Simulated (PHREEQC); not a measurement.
Predominance of Cd at 25 °C: total Cd 0.002 mol/kgw, in an inert sodium salt; pH is set by adding NaOH or an inert acid, and the ionic strength runs from 0.11 to 0.64 mol/kgw over the map. No CO2 enters from the air. The second axis is log10 of total C(4) in mol/kgw; Cd is present as Cd, under 0.21 atm of O2. The run lets Cd(OH)2, Otavite precipitate or redissolve, and no other solid.  Each point names the form that holds most of the Cd.

Equilibrium calculation in PHREEQC: ion-association model, wateq4f.dat.

```
log total C(4) | pH from 1 to 13 in steps of 0.75
    -1 | A A A A A C C C C C C C C C C B B
  -1.5 | A A A A A A C C C C C C C C C B B
    -2 | A A A A A A C C C C C C C C B B B
  -2.5 | A A A A A A C C C C C C C C B B B
    -3 | A A A A A A A A A A C C B B B B B
  -3.5 | A A A A A A A A A A A B B B B B B
    -4 | A A A A A A A A A A A B B B B B B
  -4.5 | A A A A A A A A A A A B B B B B B
    -5 | A A A A A A A A A A A B B B B B B
  -5.5 | A A A A A A A A A A A B B B B B B
    -6 | A A A A A A A A A A A B B B B B B
  -6.5 | A A A A A A A A A A A B B B B B B
    -7 | A A A A A A A A A A A B B B B B B
```

Key: A = Cd+2, B = Cd(OH)2 (solid), C = Otavite (solid).

Phases and species missing from the database can't appear, and slow reactions may keep a real system off this map.
